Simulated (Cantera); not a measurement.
A perfectly stirred reactor is fed with CH4 : CO : O2 : N2 : H2O = 1 : 0.087 : 4.54 : 17.1 : 0.58 (molar parts), equivalence ratio 0.45, at 1.00 atm; it is adiabatic with a 675 K inlet, and is followed from long to short residence time, starting on the burning branch (τ in s: 0.25, 0.068, 0.018, 0.0048, 0.0013, 0.00034, 9.1e-05, 2.4e-05, 6.5e-06).

Computed with Cantera and GRI-Mech 3.0 (53 species, 325 reactions).

x: mole fraction; the columns are a selection and need not sum to one.

```json
[
 {"τ (s)": "0.25", "T (K)": "1664", "x CH4": "7.29e-6", "x CO": "0.000129", "x O2": "0.107", "x CH2O": "6.33e-7", "x H2O2": "5.80e-8", "x CH2CO": "6.72e-10"},
 {"τ (s)": "0.068", "T (K)": "1660", "x CH4": "1.69e-5", "x CO": "0.000315", "x O2": "0.107", "x CH2O": "1.58e-6", "x H2O2": "1.03e-7", "x CH2CO": "[?]"},
 {"τ (s)": "0.018", "T (K)": "1652", "x CH4": "3.94e-5", "x CO": "0.000785", "x O2": "0.107", "x CH2O": "4.00e-6", "x H2O2": "1.82e-7", "x CH2CO": "[?]"},
 {"τ (s)": "0.0048", "T (K)": "1636", "x CH4": "9.33e-5", "x CO": "0.00195", "x O2": "0.108", "x CH2O": "1.01e-5", "x H2O2": "3.16e-7", "x CH2CO": "[?]"},
 {"τ (s)": "0.0013", "T (K)": "1599", "x CH4": "0.000238", "x CO": "0.00484", "x O2": "0.109", "x CH2O": "2.57e-5", "x H2O2": "5.49e-7", "x CH2CO": "[?]"},
 {"τ (s)": "0.00034", "T (K)": "1504", "x CH4": "0.000938", "x CO": "0.0134", "x O2": "0.115", "x CH2O": "8.73e-5", "x H2O2": "1.10e-6", "x CH2CO": "[?]"},
 {"τ (s)": "9.1e-5", "T (K)": "675", "x CH4": "0.0429", "x CO": "0.00373", "x O2": "0.195", "x CH2O": "<1e-12", "x H2O2": "<1e-12", "x CH2CO": "<1e-12"},
 {"τ (s)": "2.4e-5", "T (K)": "675", "x CH4": "0.0429", "x CO": "0.00373", "x O2": "0.195", "x CH2O": "<1e-12", "x H2O2": "<1e-12", "x CH2CO": "<1e-12"},
 {"τ (s)": "6.5e-6", "T (K)": "675", "x CH4": "0.0429", "x CO": "0.00373", "x O2": "0.195", "x CH2O": "<1e-12", "x H2O2": "<1e-12", "x CH2CO": "<1e-12"}
]
```

Problem. What belongs in the gaps?

Solution. 
- 0.068, x CH2CO: 2.31e-9
- 0.018, x CH2CO: 7.00e-9
- 0.0048, x CH2CO: 1.97e-8
- 0.0013, x CH2CO: 6.09e-8
- 0.00034, x CH2CO: 4.33e-7
